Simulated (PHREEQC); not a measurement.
Part of a PHREEQC output (ion-association model, phreeqc.dat) (species under 1e-09 mol/kgw left out):

```
Initial solution 1.

-----------------------------Solution composition------------------------------

	Elements           Molality       Moles

	C(4)              1.200e-04   1.200e-04
	Cl                1.120e-01   1.120e-01
	Mg                5.600e-02   5.600e-02
	Na                1.200e-04   1.200e-04

----------------------------Description of solution----------------------------

                                       pH  =   7.851      Charge balance
                                       pe  =   4.000
    Specific Conductance (µS/cm,   4°C)  = 6059
                        Density (g/cm³)  =   1.00452
                               Volume (L)  =   1.00082
                        Activity of water  =   0.997
                 Ionic strength (mol/kgw)  =   1.681e-01
                       Mass of water (kg)  =   1.000e+00
                 Total alkalinity (eq/kg)  =   1.200e-04
                       Total CO2 (mol/kg)  =   1.200e-04
                       Temperature (°C)  =   3.80
                  Electrical balance (eq)  =   3.226e-12
 Percent error, 100*(Cat-|An|)/(Cat+|An|)  =   0.00
                               Iterations  =   6
                                  Total H  = 1.110125e+02
                                  Total O  = 5.550657e+01

----------------------------Distribution of species----------------------------

                                               Log       Log       Log    mole V
   Species          Molality    Activity  Molality  Activity     Gamma  cm³/mol

   OH-             1.620e-07   1.179e-07    -6.791    -6.928    -0.138     -5.18
   H+              1.740e-08   1.408e-08    -7.760    -7.851    -0.092      0.00
   H2O             5.551e+01   9.971e-01     1.744    -0.001     0.000     18.02
C(4)          1.200e-04
   HCO3-           9.242e-05   7.049e-05    -4.034    -4.152    -0.118     22.97
   MgHCO3+         2.210e-05   1.631e-05    -4.656    -4.788    -0.132      4.71
   CO2             3.247e-06   3.375e-06    -5.489    -5.472     0.017     33.30
   MgCO3           1.838e-06   1.911e-06    -5.736    -5.719     0.017    -17.06
   CO3-2           3.968e-07   1.343e-07    -6.401    -6.872    -0.470     -7.51
   NaHCO3          3.975e-09   4.132e-09    -8.401    -8.384     0.017      1.80
Cl            1.120e-01
   Cl-             1.120e-01   8.237e-02    -0.951    -1.084    -0.133     17.16
Mg            5.600e-02
   Mg+2            5.598e-02   2.064e-02    -1.252    -1.685    -0.433    -20.27
   MgHCO3+         2.210e-05   1.631e-05    -4.656    -4.788    -0.132      4.71
   MgCO3           1.838e-06   1.911e-06    -5.736    -5.719     0.017    -17.06
   MgOH+           8.676e-07   6.760e-07    -6.062    -6.170    -0.108     (0)
Na            1.200e-04
   Na+             1.200e-04   9.161e-05    -3.921    -4.038    -0.117     -2.49
   NaHCO3          3.975e-09   4.132e-09    -8.401    -8.384     0.017      1.80

------------------------------Saturation indices-------------------------------

  Phase               SI** log IAP   log K(276 K,   1 atm)

  CO2(g)           -4.30     -5.47   -1.17  CO2
  H2(g)           -23.73    -26.75   -3.03  H2
  H2O(g)           -2.09     -0.00    2.09  H2O
  Halite           -6.67     -5.12    1.55  NaCl
  O2(g)           -43.54    -46.24   -2.70  O2

**For a gas, SI = log10(fugacity). Fugacity = pressure * phi / 1 atm.
  For ideal gases, phi = 1.
```

### Question
What share of the C does its main species hold, and what mean charge does dissolved C carry?

### Answer
HCO3- holds 77 % of the C; over all its species the charge per C is -0.59.

No solid was allowed to form. Constants without temperature data keep their 25 °C values here. Rows of some solids may be left out of the saturation table. The pe isn't typed and stays at its default of 4, so the indices of metals, sulfur and redox gases mean little. Solids whose constants lack an enthalpy keep their 25 °C log K in the table.
